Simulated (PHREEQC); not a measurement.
PHREEQC input (Pitzer model, pitzer.dat):

```
SOLUTION 1
  temp 25
  units mol/kgw
  pH 7 charge
  K 6.66
  C(4) 0.027
  Na 0.027
END
```

Output (species under 1e-12 mol/kgw left out):

```
Initial solution 1.

-----------------------------Solution composition------------------------------

	Elements           Molality       Moles

	C(4)              2.700e-02   2.700e-02
	K                 6.660e+00   6.660e+00
	Na                2.700e-02   2.700e-02

----------------------------Description of solution----------------------------

                                       pH  =  15.820      Charge balance
                                       pe  =   4.000
    Specific Conductance (µS/cm,  25°C)  = 549968
                        Density (g/cm³)  =   1.22436
                               Volume (L)  =   1.12340
                        Activity of water  =   0.647
                 Ionic strength (mol/kgw)  =   6.714e+00
                       Mass of water (kg)  =   1.000e+00
                 Total alkalinity (eq/kg)  =   6.687e+00
                       Total CO2 (mol/kg)  =   2.700e-02
                       Temperature (°C)  =  25.00
                  Electrical balance (eq)  =  -5.511e-08
 Percent error, 100*(Cat-|An|)/(Cat+|An|)  =  -0.00
                               Iterations  =  19
                         Gamma iterations  =   5
                      Osmotic coefficient  =   1.81126
                         Density of water  =   0.99704
                                  Total H  = 1.176454e+02
                                  Total O  = 6.222022e+01

----------------------------Distribution of species----------------------------

                                                    MacInnes  MacInnes
                                MacInnes       Log       Log       Log    mole V
   Species          Molality    Activity  Molality  Activity     Gamma  cm³/mol

   OH-             6.633e+00   4.329e+01     0.822     1.636     0.815      5.63
   H2O             5.551e+01   6.469e-01     1.744    -0.189     0.000     18.07
C(4)          2.700e-02
   CO3-2           2.700e-02   3.054e-02    -1.569    -1.515     0.054      9.69
   HCO3-           1.088e-07   1.009e-07    -6.964    -6.996    -0.033     38.26
K             6.660e+00
   K+              6.660e+00   7.579e+00     0.823     0.880     0.056     12.44
Na            2.700e-02
   Na+             2.700e-02   1.392e-02    -1.569    -1.856    -0.288      1.41

------------------------------Saturation indices-------------------------------

  Phase               SI** log IAP   log K(298 K,   1 atm)

  CO2(g)          -14.82    -16.29   -1.47  CO2
  H2O(g)           -1.69     -0.19    1.50  H2O
  Kalicinite       -6.52    -16.46   -9.94  KHCO3
  Nahcolite        -8.45    -19.19  -10.74  NaHCO3
  Natron           -6.29     -7.12   -0.82  Na2CO3:10H2O
  Trona           -13.41    -24.80  -11.38  Na3H(CO3)2:2H2O

**For a gas, SI = log10(fugacity). Fugacity = pressure * phi / 1 atm.
  For ideal gases, phi = 1.
```

Precipitation was switched off in this run. Complexes and solids missing from the database can't appear. In brines, pH and single-ion activities rest on the MacInnes convention. Rows of some solids may be left out of the saturation table. The pe isn't typed and stays at its default of 4, so the indices of metals, sulfur and redox gases mean little.
